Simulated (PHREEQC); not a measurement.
Part of a PHREEQC output (ion-association model, phreeqc.dat) (species under 1e-09 mol/kgw left out):

```
Initial solution 1.

-----------------------------Solution composition------------------------------

	Elements           Molality       Moles

	K                 4.400e-03   4.400e-03
	S(6)              4.400e-03   4.400e-03

----------------------------Description of solution----------------------------

                                       pH  =   2.503      Charge balance
                                       pe  =   4.000
    Specific Conductance (µS/cm,  35°C)  = 2387
                        Density (g/cm³)  =   0.99449
                               Volume (L)  =   1.00614
                        Activity of water  =   1.000
                 Ionic strength (mol/kgw)  =   1.116e-02
                       Mass of water (kg)  =   1.000e+00
                 Total alkalinity (eq/kg)  =  -4.400e-03
                       Temperature (°C)  =  35.00
                  Electrical balance (eq)  =   1.440e-16
 Percent error, 100*(Cat-|An|)/(Cat+|An|)  =   0.00
                               Iterations  =   8
                                  Total H  = 1.110168e+02
                                  Total O  = 5.552382e+01

----------------------------Distribution of species----------------------------

                                               Log       Log       Log    mole V
   Species          Molality    Activity  Molality  Activity     Gamma  cm³/mol

   H+              3.460e-03   3.143e-03    -2.461    -2.503    -0.042      0.00
   H2O             5.551e+01   9.998e-01     1.744    -0.000     0.000     18.12
K             4.400e-03
   K+              4.321e-03   3.863e-03    -2.364    -2.413    -0.049      9.35
   KSO4-           7.851e-05   7.059e-05    -4.105    -4.151    -0.046     34.36
S(6)          4.400e-03
   SO4-2           3.381e-03   2.197e-03    -2.471    -2.658    -0.187     15.79
   HSO4-           9.402e-04   8.420e-04    -3.027    -3.075    -0.048     40.89
   KSO4-           7.851e-05   7.059e-05    -4.105    -4.151    -0.046     34.36

------------------------------Saturation indices-------------------------------

  Phase               SI** log IAP   log K(308 K,   1 atm)

  H2(g)           -13.08    -16.20   -3.12  H2
  H2O(g)           -1.26     -0.00    1.26  H2O
  O2(g)           -53.91    -56.86   -2.96  O2

**For a gas, SI = log10(fugacity). Fugacity = pressure * phi / 1 atm.
  For ideal gases, phi = 1.
```

### Question
What share of the S does its main species hold, and what mean charge does dissolved S carry?

### Answer
SO4-2 holds 77 % of the S; over all its species the charge per S is -1.77.

This is a speciation only: nothing precipitates in the calculation. Species that the database lacks are ignored. Rows of some solids may be left out of the saturation table. The pe isn't typed and stays at its default of 4, so the indices of metals, sulfur and redox gases mean little. Solids whose constants lack an enthalpy keep their 25 °C log K in the table.
